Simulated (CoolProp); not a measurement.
The fluid at 293.15 K and 6.08 MPa flows at 0.096 m/s in a round tube of 12.7 mm bore and 45 µm roughness, fully developed (64/Re and Nu = 3.66 if laminar; Colebrook and Gnielinski if turbulent). The same conditions are run with several fluids, on thermodynamics alone (safety and materials aside).

Model: reference Helmholtz-energy equation of state of each fluid (R507A: Lemmon 2003; propylene: Lemmon 2013; CHF3 (R23): Penoncello 2003; R125: Lemmon 2005), in CoolProp. Blends and air are pseudo-pure fits.

Rank R507A, propylene, CHF3 (R23), R125 by Reynolds number, highest first.

CHF3 (R23) (15400), R125 (8790), R507A (8610), propylene (5970)

| fluid | Darcy friction factor | pressure drop (Pa/m) | heat-transfer coefficient (W/(m² K)) | mass flow (kg/h) |
|---|---|---|---|---|
| R507A | 0.0368 | 14.9 | 311 | 48.8 |
| propylene | 0.0396 | 7.59 | 317 | 23.1 |
| CHF3 (R23) | 0.0335 | 11.2 | 464 | 40.5 |
| R125 | 0.0367 | 16.9 | 303 | 55.6 |

Transport values come from each fluid's own correlations; those of propylene are estimates that may be off by 10 % or more.
